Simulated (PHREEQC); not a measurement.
**Metal-bearing waste water (model solution)**

Consider water at 85 °C with 0.2 mol CdCl2, 4.2e-05 mol NiCl2 and 0.11 mol H2SO4 per kg of water. Closed to the air; pH follows from the charge balance.

Equilibrium calculation in PHREEQC: ion-association model, wateq4f.dat.

Each row changes one thing in this solution. Precipitation was switched off in this run.

| case | pH | ionic strength (mol/kgw) | Cl- (mol/kgw) | Ni+2 (mol/kgw) | NiCl+ (mol/kgw) | NiCl2 (mol/kgw) |
|---|---|---|---|---|---|---|
| as made | 1.03 | 0.329 | 0.171 | 3.43e-5 | 3.27e-6 | 8.46e-7 |
| H2SO4 left out | 4.98 | 0.197 | 0.161 | 3.71e-5 | 3.82e-6 | 1.05e-6 |
| CdCl2 from 0.2 to 0.3 mol/kgw | 1.04 | 0.394 | 0.219 | 3.34e-5 | 3.97e-6 | 1.27e-6 |
| H2SO4 replaced by Fe2(SO4)3 at the same molality | 2.27 | 0.674 | 0.184 | 2.23e-5 | 2.25e-6 | 5.44e-7 |
| CdCl2 replaced by SrCl2 at the same molality | 1.02 | 0.699 | 0.400 | 2.96e-5 | 6.53e-6 | 3.41e-6 |

Complexes and solids missing from the database can't appear. Some of these states are supersaturated (in Hematite (slow to form), Goethite (slow to form), Celestite, for instance). Constants without temperature data keep their 25 °C values here.
